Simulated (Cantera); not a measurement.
Cantera run, input and output.

```python
import numpy as np
import cantera as ct

gas = ct.Solution("gri30.yaml")
gas.TPX = 750, 56000, {'C2H4': 1, 'O2': 1.76, 'N2': 6.64}
inlet = ct.Reservoir(gas, clone=True)
gas.equilibrate("HP")  # start burning
reactor = ct.IdealGasConstPressureReactor(gas, energy="on", clone=False)
exhaust = ct.Reservoir(gas, clone=True)
tau = [0.24, 0.06, 0.015, 0.0038, 0.00096, 0.00024, 6.1e-05, 1.5e-05, 3.9e-06][0]
for a, b in ((inlet, reactor), (reactor, exhaust)):
    ct.MassFlowController(a, b, mdot=lambda t: reactor.mass / tau)
net = ct.ReactorNet([reactor])
show = ['C2H4', 'O2', 'HCN', 'NO', 'H']

rows = []
print(f"{'tau/s':>10s}{'T/K':>9s}" + "".join(f"{s:>11s}" for s in show))
for tau in [0.24, 0.06, 0.015, 0.0038, 0.00096, 0.00024, 6.1e-05, 1.5e-05, 3.9e-06]:
    net.initial_time = 0.0
    net.advance(30 * tau)
    before = gas.X
    net.advance(40 * tau)
    drift = np.max(np.abs(gas.X - before) / (gas.X + 1e-9))
    rows.append([gas.T, *gas[show].X, drift])
    print(f"{tau:10.3e}{gas.T:9.1f}" + "".join(f"{x:11.3e}" for x in gas[show].X))
```

Result:

```
     tau/s      T/K       C2H4         O2        HCN         NO          H
 2.400e-01   2364.8  6.702e-07  5.132e-05  3.587e-06  3.297e-04  6.012e-03
 6.000e-02   2353.6  2.287e-06  9.422e-05  1.213e-05  4.226e-04  7.291e-03
 1.500e-02   2336.3  7.490e-06  2.052e-04  3.458e-05  4.735e-04  9.267e-03
 3.800e-03   2318.4  2.561e-05  4.982e-04  9.409e-05  4.770e-04  1.106e-02
 9.600e-04   2299.4  9.688e-05  1.445e-03  2.378e-04  4.358e-04  1.191e-02
 2.400e-04   2255.5  4.089e-04  4.854e-03  3.518e-04  3.051e-04  1.199e-02
 6.100e-05   2094.4  2.307e-03  1.894e-02  1.566e-04  9.065e-05  1.062e-02
 1.500e-05    750.0  1.064e-01  1.872e-01 -2.956e-19 -1.021e-19 -1.442e-22
 3.900e-06    750.0  1.064e-01  1.872e-01 -1.837e-22 -6.347e-23  2.361e-25
```

Detailed kinetics in Cantera: GRI-Mech 3.0 (53 species, 325 reactions). GRI-Mech 3.0 was tuned for natural gas; its chemistry of ethylene as a main component is partial and can be far from experiment.
